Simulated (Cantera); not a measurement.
Feed: 1 mol acetone, 1.2 mol NH₃, equilibrated at 2823 K and 0.700 bar.

These are equilibrium values from Cantera (NASA tables, ideal gas, pure condensed phases), not measurements of a reactor. Candidate condensed phases: C, C₆H₆, C₇H₈, C₈H₁₈, H₂O; 136 gas species. The feed counts by its element totals alone. Kinetics and transport are ignored.

Base state: H₂ 0.634, CO 0.150, H 0.0844, N₂ 0.0716, HCN 0.0308, C₂H₂ (acetylene) 0.0228, HNC 0.00501, C₂H 0.000398 (mole fractions); condensed: C(graphite).

Problem. What changes in the equilibrium state with this change: temperature from 2823 K to 2925 K?

Solution. 
```json
[
 {"species": "H₂", "before": "0.634", "after": "0.597"},
 {"species": "CO", "before": "0.150", "after": "0.147"},
 {"species": "H", "before": "0.0844", "after": "0.115"},
 {"species": "C₂H₂ (acetylene)", "before": "0.0228", "after": "0.0297"},
 {"species": "HCN", "before": "0.0308", "after": "0.0351"},
 {"species": "N₂", "before": "0.0716", "after": "0.0672"},
 {"species": "C₂", "before": "5.86e-6", "after": "1.96e-5"},
 {"species": "C₃", "before": "5.97e-5", "after": "0.000196"},
 {"species": "C", "before": "1.21e-5", "after": "3.48e-5"},
 {"species": "C₆H₂", "before": "5.43e-6", "after": "1.35e-5"},
 {"species": "C(graphite), mol", "before": "1.43", "after": "1.27"}
]
```

Problem. What changes in the equilibrium state with this change: temperature from 2823 K to 2598 K?

Solution. 
| species | before | after |
|---|---|---|
| H₂ | 0.634 | 0.693 |
| CO | 0.150 | 0.153 |
| N₂ | 0.0716 | 0.0800 |
| H | 0.0844 | 0.0379 |
| C₂H₂ (acetylene) | 0.0228 | 0.0112 |
| HCN | 0.0308 | 0.0211 |
| C₃ | 5.97e-5 | 3.07e-6 |
| C | 1.21e-5 | 8.69e-7 |
| C₂H | 0.000398 | 5.35e-5 |
| CN | 0.000354 | 7.62e-5 |
| C(graphite), mol | 1.43 | 1.69 |
